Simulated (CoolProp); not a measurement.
The fluid at 298.15 K and 8.42 MPa is throttled through a valve to 0.178 MPa with no heat exchange. The same conditions are run with several fluids, on thermodynamics alone (safety and materials aside).

Computed with CoolProp (reference Helmholtz-energy equation of state of each fluid (acetone: Lemmon 2006; isohexane: Lemmon 2006; propylene: Lemmon 2013; n-perfluorohexane: Gao 2022; R115: Lemmon 2016)).

Rank acetone, isohexane, propylene, n-perfluorohexane, R115 by temperature change (K), highest first.

isohexane (+3.4), acetone (+2.9), n-perfluorohexane (+2.4), R115 (-50.8), propylene (-59.4)

| fluid | final phase | final density (kg/m³) |
|---|---|---|
| acetone | liquid | 782 |
| isohexane | liquid | 646 |
| propylene | two-phase, vapour fraction 0.343 | 11.5 |
| n-perfluorohexane | liquid | 1670 |
| R115 | two-phase, vapour fraction 0.435 | 32.5 |
